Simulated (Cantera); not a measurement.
Source: NASA polynomial tables (part measured, part estimated), evaluated in Cantera. Values are per mole of reaction as written; species without (g) are pure solids or liquids, kept so even where they would boil at 1 bar.

Q: Between 300 and 1250 K, where is each reaction favourable under standard conditions?
- HCl(g) + CsOH → H2O(g) + Cs + Cl(g)

A: 
- HCl(g) + CsOH → H2O(g) + Cs + Cl(g): ΔG° is 342 kJ at 300 K and 222 kJ at 1250 K; it stays positive (K < 1). ΔH° is 360 kJ and ΔS° 110 J/K at 1250 K.
